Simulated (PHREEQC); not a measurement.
Hard or scaling water: speciation

Make-up at 25 °C: 0.0024 mol/kgw SrCl2 and 0.0024 mol/kgw Na2SO4. Closed to the air; pH follows from the charge balance.

Computed with PHREEQC (ion-association model, phreeqc.dat).

Precipitation was switched off in this run.

Question: Estimate the ionic strength.

Answer: ionic strength 0.0130 mol/kgw.

Question: In which forms is Sr present?

Answer: Sr+2 86 %, SrSO4 14 % of the Sr.

Saturation is exceeded, for instance for Celestite; the values hold only as long as no solid forms.
